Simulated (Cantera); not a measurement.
An adiabatic, constant-volume homogeneous reactor starts with C2H4 : O2 : N2 = 1 : 1.25 : 15 (molar parts), at 1225 K and 750 Torr.

Detailed kinetics in Cantera: GRI-Mech 3.0 (53 species, 325 reactions). GRI-Mech 3.0 was tuned for natural gas; its chemistry of ethylene as a main component is partial and can be far from experiment.

One state of this run: T (K) = 2029; P (bar) = 1.80; x C2H4 = 6.85e-6; x O2 = 9.58e-9; x H2 = 0.0675; x CH2CO = 5.43e-6; x H2O = 0.0310. x: mole fraction; the columns are a selection and need not sum to one.

Problem. Which value of t (s) does it belong to?
A) 0.000132
B) 0.0105
C) 0.0252
D) 4.00e-6

Solution. B, 0.0105
